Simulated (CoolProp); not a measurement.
A single-stage vapour-compression cycle with 1-butene: evaporating at 318.15 K (dew point), condensing at 365.15 K (bubble point), superheat 8 K, subcooling 8 K, compressor efficiency 0.7, no pressure losses. Each further row changes one setting.

The numbers come from the reference Helmholtz-energy equation of state, Lemmon 2005 in CoolProp. It is a short technical equation, of lower accuracy than the large ones.

```tsv
case	cooling COP	pressure ratio	discharge temperature (K)	refrigerating effect (kJ/kg)	volumetric capacity (kJ/m³)
as stated	3.88	2.92	377.5	251	3070
evaporating temperature 323.15 K	4.51	2.57	376.8	258	3570
condensing temperature 360.15 K	4.49	2.64	372.4	265	3240
subcooling 13 K	4.08	2.92	377.5	265	3240
superheat 18 K	3.95	2.92	387.1	270	3150
compressor efficiency 0.6	3.32	2.92	382.3	251	3070
```
